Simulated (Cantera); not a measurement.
Predominance diagram of Fe at 1552 °C against the partial pressures of O₂ and S₂ (log10, bar). Source: NASA polynomial tables (part measured, part estimated), evaluated in Cantera. Candidates: Fe(l), FeO(l), FeS(l), Fe₂O₃(s), Fe₃O₄(s). Only these pure phases compete in this equilibrium. FeO, FeS: taken at fixed stoichiometry.

```
log p(S₂) \ log p(O₂)
        columns: -15, -14.2, -13.4, -12.6, -11.8, -11, -10.2, -9.4, -8.6, -7.8, -7, -6.2, -5.4, -4.6, -3.8, -3, -2.2, -1.4, -0.6, 0.2, 1
      0  A A A A A A A A A A A A B B B B B B B B B
   -1.5  A A A A A A A A A A C C C B B B B B B B B
     -3  A A A A A A A A C C C C C C B B B B B B B
   -4.5  D D D D D D D D C C C C C C E B B B B B B
     -6  D D D D D D D D C C C C C C E E B B B B B
   -7.5  D D D D D D D D C C C C C C E E E B B B B
     -9  D D D D D D D D C C C C C C E E E E B B B
  -10.5  D D D D D D D D C C C C C C E E E E E B B
    -12  D D D D D D D D C C C C C C E E E E E E B
```

A: FeS(l); B: out of reach (another gas would pass 10 bar, or a non-metal would condense); C: FeO(l); D: Fe(l); E: Fe₃O₄(s).
